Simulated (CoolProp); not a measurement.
A single-stage vapour-compression cycle with the fluid: evaporating at 288.15 K (dew point), condensing at 318.15 K (bubble point), superheat 8 K, subcooling 2 K, compressor efficiency 0.75, no pressure losses. The same conditions are run with several fluids, on thermodynamics alone (safety and materials aside).

Values from CoolProp's reference Helmholtz-energy equation of state of each fluid (R365MFC: Lemmon 2016; vinyl chloride: Thol 2022; chlorine: Thol 2021; 1-butene: Lemmon 2005; R21: Platzer 1990; R114: Platzer 1990). The equations of Platzer and Polt are older, rougher fits.

```tsv
fluid	cooling COP	pressure ratio	discharge temperature (K)	refrigerating effect (kJ/kg)	volumetric capacity (kJ/m³)
R365MFC	6.50	(withheld)	324.0	169	386
vinyl chloride	6.50	2.38	351.3	295	(withheld)
chlorine	6.30	2.20	(withheld)	232	4250
1-butene	6.46	2.41	332.5	319	1680
R21	6.58	2.69	351.9	211	1170
R114	6.36	2.54	324.5	(withheld)	1230
```

Task: What belongs in the gaps?

Result: 
- R365MFC, pressure ratio: 3.22
- vinyl chloride, volumetric capacity (kJ/m³): 2300
- chlorine, discharge temperature (K): 376.5
- R114, refrigerating effect (kJ/kg): 109
